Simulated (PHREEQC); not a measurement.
Dissolve 0.0017 mol NaHCO3 and 3.3e-05 mol KHF2 per kg of water at 20 °C. Closed to the air; pH follows from the charge balance.

All values are PHREEQC results (ion-association model, phreeqc.dat), not measurements.

Each row changes one thing in this solution. This is a speciation only: nothing precipitates in the calculation.

| case | pH | ionic strength (mol/kgw) | CO2 (mol/kgw) | CO3-2 (mol/kgw) | NaHCO3 (mol/kgw) | NaCO3- (mol/kgw) |
|---|---|---|---|---|---|---|
| as made | 7.96 | 0.00174 | 4.11e-5 | 7.34e-6 | 1.48e-6 | 1.50e-7 |
| 0.00038 mol/kgw Na3PO4 added | 9.64 | 0.00354 | 7.16e-7 | 0.000306 | 1.99e-6 | 9.71e-6 |
| KHF2 from 3.3e-05 to 0.000165 mol/kgw | 7.32 | 0.00186 | 0.000167 | 1.57e-6 | 1.37e-6 | 3.18e-8 |
| 6.5e-05 mol/kgw (CH3)4NCl added | 7.96 | 0.00180 | 4.11e-5 | 7.35e-6 | 1.48e-6 | 1.50e-7 |
| 0.00028 mol/kgw HCl added | 7.01 | 0.00173 | 0.000314 | 6.78e-7 | 1.24e-6 | 1.39e-8 |
| NaHCO3 from 0.0017 to 0.0034 mol/kgw | 8.12 | 0.00345 | 5.69e-5 | 2.21e-5 | 5.74e-6 | 8.45e-7 |

Complexes and solids missing from the database can't appear. (CH3)4N+ isn't in the database: it is added as a free cation with an ion size of 4 Å.
